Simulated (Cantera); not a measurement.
Input: 1 mol Ti(NMe₂)₄, 0.12 mol NH₃, 12 mol N₂, equilibrated at 1777 °C and 0.0200 bar.

Method: chemical equilibrium by Gibbs-energy minimisation in Cantera with the NASA 1993 tables (ideal gas, pure condensed phases). Candidate condensed phases: C, C₆H₆, C₇H₈, C₈H₁₈, Ti, TiC, TiN; 93 gas species. The feed counts by its element totals alone. TiC: taken at fixed stoichiometry. Kinetics and transport are ignored.

Base state: N₂ 0.528, H₂ 0.451, H 0.0108, HCN 0.00872, HNC 0.000542, C₂H₂ (acetylene) 0.000479 (mole fractions); condensed: C(graphite) + TiC(s).

Task: What changes in the equilibrium state with this change: temperature from 1777 °C to 1302 °C?

Result: 
| species | before | after |
|---|---|---|
| N₂ | 0.528 | 0.535 |
| H₂ | 0.451 | 0.464 |
| HCN | 0.00872 | 0.000871 |
| H | 0.0108 | 0.000200 |
| C₂H₂ (acetylene) | 0.000479 | 9.78e-6 |
| HNC | 0.000542 | 1.85e-5 |
| C(graphite), mol | 6.73 | 6.98 |
| TiC(s), mol | 1.000 | 1.00 |

Task: What changes in the equilibrium state with this change: temperature from 1777 °C to 1375 °C?

Result: 
```csv
species,before,after
N₂,0.528,0.535
H₂,0.451,0.463
HCN,0.00872,0.00136
H,0.0108,0.000429
C₂H₂ (acetylene),0.000479,2.07e-5
HNC,0.000542,3.56e-5
"C(graphite), mol",6.73,6.96
"TiC(s), mol",1.000,1.00
```

Task: What changes in the equilibrium state with this change: Ti(NMe₂)₄ replaced by Ti?

Result: 
```csv
species,before,after
N₂,0.528,0.984
H₂,0.451,0.0144
H,0.0108,0.00192
HCN,0.00872,0
HNC,0.000542,0
C₂H₂ (acetylene),0.000479,0
"C(graphite), mol",6.73,0
"TiC(s), mol",1.000,0
"TiN(s), mol",0,1.000
```
TiN: taken at fixed stoichiometry.
